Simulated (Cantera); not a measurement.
Adiabatic ignition

An adiabatic, constant-volume homogeneous reactor starts with 4.64 % C2H4, 16.8 % O2, 78.6 % N2, at 1000 K and 1.00 atm.

Cantera simulation using GRI-Mech 3.0 (53 species, 325 reactions); the numbers are that mechanism's predictions, not measurements. GRI-Mech 3.0 was tuned for natural gas; its chemistry of ethylene as a main component is partial and can be far from experiment.

```tsv
t (s)	T (K)	P (bar)	x C2H4	x O2	x CH2CO	x HO2	x C2H2	x H	x N2O
8.00e-6	1000	1.01	0.0464	0.168	<1e-12	<1e-12	4.39e-12	<1e-12	<1e-12
2.15e-5	1000	1.01	0.0464	0.168	<1e-12	<1e-12	1.18e-11	<1e-12	<1e-12
5.76e-5	1000	1.01	0.0464	0.168	<1e-12	<1e-12	3.17e-11	<1e-12	<1e-12
0.000155	1000	1.01	0.0464	0.168	<1e-12	<1e-12	8.49e-11	<1e-12	<1e-12
0.000415	1000	1.01	0.0464	0.168	<1e-12	<1e-12	2.28e-10	<1e-12	<1e-12
0.00111	1000	1.01	0.0464	0.168	<1e-12	<1e-12	6.12e-10	<1e-12	<1e-12
0.00299	1000	1.01	0.0464	0.168	<1e-12	<1e-12	1.64e-9	<1e-12	<1e-12
0.00803	1000	1.01	0.0464	0.168	<1e-12	2.87e-12	4.41e-9	<1e-12	<1e-12
0.0215	1000	1.01	0.0464	0.168	2.97e-12	1.26e-11	1.18e-8	<1e-12	<1e-12
0.0578	1000	1.01	0.0464	0.168	2.22e-11	9.16e-11	3.18e-8	<1e-12	<1e-12
0.155	1000	1.01	0.0464	0.168	1.35e-9	5.47e-9	8.53e-8	<1e-12	<1e-12
0.416	2663	2.75	<1e-12	0.0303	<1e-12	5.81e-6	<1e-12	0.00179	1.03e-6
1.12	2663	2.75	<1e-12	0.0303	<1e-12	5.81e-6	<1e-12	0.00179	1.03e-6
3.00	2663	2.75	<1e-12	0.0303	<1e-12	5.81e-6	<1e-12	0.00179	1.03e-6
```
x: mole fraction; the columns are a selection and need not sum to one.

```json
{
 "time_of_steepest_temperature_rise": "0.257 s",
 "temperature at 3.00 s": "2663 K",
 "equilibrium_temperature": "2663 K",
 "x(C2H4) at 3.00 s": "<1e-12 (gas-phase equilibrium <1e-12)",
 "x(O2) at 3.00 s": "0.0303 (gas-phase equilibrium 0.0303)",
 "x(CH2CO) at 3.00 s": "<1e-12 (gas-phase equilibrium <1e-12)"
}
```
